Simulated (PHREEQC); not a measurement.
PHREEQC input (ion-association model, wateq4f.dat):

```
SOLUTION_MASTER_SPECIES
  Tma  Tma+  0  Tma  74.145  # tetramethylammonium, taken as a free cation
SOLUTION_SPECIES
  Tma+ = Tma+
    -log_k 0
    -gamma 4.0 0
SOLUTION 1
  temp 20
  units mmol/kgw
  pH 7 charge
  F 4.063
  Tma 0.013
  Si 0.53
END
```

Output (species under 1e-10 mol/kgw left out):

```
Initial solution 1.

-----------------------------Solution composition------------------------------

	Elements           Molality       Moles

	F                 4.063e-03   4.063e-03
	Si                5.300e-04   5.300e-04
	Tma               1.300e-05   1.300e-05

----------------------------Description of solution----------------------------

                                       pH  =   2.872      Charge balance
                                       pe  =   4.000
                        Activity of water  =   1.000
                 Ionic strength (mol/kgw)  =   1.733e-03
                       Mass of water (kg)  =   1.000e+00
                 Total alkalinity (eq/kg)  =  -4.050e-03
                       Temperature (°C)  =  20.00
                  Electrical balance (eq)  =  -1.220e-12
 Percent error, 100*(Cat-|An|)/(Cat+|An|)  =  -0.00
                               Iterations  =  15
                                  Total H  = 1.110161e+02
                                  Total O  = 5.550706e+01

----------------------------Distribution of species----------------------------

                                               Log       Log       Log    mole V
   Species          Molality    Activity  Molality  Activity     Gamma  cm³/mol

   H+              1.401e-03   1.342e-03    -2.853    -2.872    -0.019      0.00
   H2O             5.551e+01   9.999e-01     1.744    -0.000     0.000     18.05
F             4.063e-03
   HF              1.357e-03   1.358e-03    -2.867    -2.867     0.000     (0)
   F-              7.723e-04   7.374e-04    -3.112    -3.132    -0.020     (0)
   SiF6-2          3.191e-04   2.661e-04    -3.496    -3.575    -0.079     (0)
   H2F2            5.738e-06   5.740e-06    -5.241    -5.241     0.000     (0)
   HF2-            3.858e-06   3.684e-06    -5.414    -5.434    -0.020     (0)
Si            5.300e-04
   SiF6-2          3.191e-04   2.661e-04    -3.496    -3.575    -0.079     (0)
   H4SiO4          2.109e-04   2.110e-04    -3.676    -3.676     0.000     (0)
Tma           1.300e-05
   Tma+            1.300e-05   1.242e-05    -4.886    -4.906    -0.020     (0)

------------------------------Saturation indices-------------------------------

  Phase               SI** log IAP   log K(293 K,   1 atm)

  Chalcedony       -0.07     -3.68   -3.61  SiO2
  Cristobalite     -0.02     -3.68   -3.66  SiO2
  H2(g)           -13.74    -16.87   -3.13  H2
  H2O(g)           -1.64     -0.00    1.64  H2O
  O2(g)           -57.42    -60.28   -2.85  O2
  Quartz            0.38     -3.68   -4.06  SiO2
  Silicagel        -0.60     -3.68   -3.07  SiO2
  SiO2(a)          -0.92     -3.68   -2.75  SiO2

**For a gas, SI = log10(fugacity). Fugacity = pressure * phi / 1 atm.
  For ideal gases, phi = 1.
```

Precipitation was switched off in this run. The solution is supersaturated, for example in Quartz (slow to form), so a real one may precipitate; this is no full list. Complexes and solids missing from the database can't appear. (CH3)4N+ isn't in the database: it is added as a free cation with an ion size of 4 Å. SiF6-2 is the database's only silicon fluoride. Rows of some solids may be left out of the saturation table. The pe isn't typed and stays at its default of 4, so the indices of metals, sulfur and redox gases mean little.
